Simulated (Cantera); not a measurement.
# Premixed flame

A freely propagating, adiabatic, planar premixed flame of 7.75 % C₂H₄, 19.4 % O₂, 72.9 % N₂, equivalence ratio 1.2, unburnt at 350 K and 500000 Pa; unity-Lewis-number transport, grid criteria slope 0.08 and curve 0.16, no radiation.

Cantera simulation using GRI-Mech 3.0 (53 species, 325 reactions); the numbers are that mechanism's predictions, not measurements. GRI-Mech 3.0 was tuned for natural gas; its chemistry of ethylene as a main component is partial and can be far from experiment. Unity Lewis numbers drop preferential diffusion, which matters most where H2 and H carry the flame. Burning velocities carry a grid error of a few per cent, more on coarse grids.

```csv
z (mm),T (K),u (m/s),x C₂H₄,x O₂,x NO,x OH,x C₂H,x H₂O
-0.192,350,0.633,0.0775,0.194,<1e-8,<1e-8,<1e-8,9.14e-6
-0.128,352,0.636,0.0774,0.194,<1e-8,<1e-8,<1e-8,0.000124
-0.0960,357,0.646,0.0772,0.193,1.18e-8,<1e-8,<1e-8,0.000445
-0.0640,413,0.747,0.0747,0.188,1.53e-7,1.26e-7,<1e-8,0.00384
-0.0320,895,1.65,0.0508,0.142,5.56e-6,3.43e-5,<1e-8,0.0357
-0.0160,1390,2.62,0.0244,0.0912,1.78e-5,0.000512,2.04e-7,0.0713
0,1815,3.48,0.00487,0.0461,3.40e-5,0.00233,4.95e-6,0.102
0.0160,2031,3.92,0.000314,0.0222,5.49e-5,0.00553,5.63e-6,0.115
0.0320,2114,4.07,9.30e-6,0.0132,7.22e-5,0.00750,8.74e-7,0.118
0.0640,2192,4.19,<1e-8,0.00807,8.93e-5,0.00782,<1e-8,0.119
0.128,2272,4.32,<1e-8,0.00499,0.000104,0.00668,<1e-8,0.123
0.256,2339,4.43,<1e-8,0.00272,0.000119,0.00502,<1e-8,0.127
0.512,2384,4.49,<1e-8,0.00127,0.000135,0.00346,<1e-8,0.130
```
x: mole fraction of selected species; z is measured from the peak of heat release.

| Quantity | Value |
|---|---|
| laminar burning velocity | 63.2 cm/s |
| thermal thickness | 0.0640 mm |
| peak x(OH) | 0.00794 |
| peak x(C₂H) | 7.43e-6 |
| grid points | 149 |
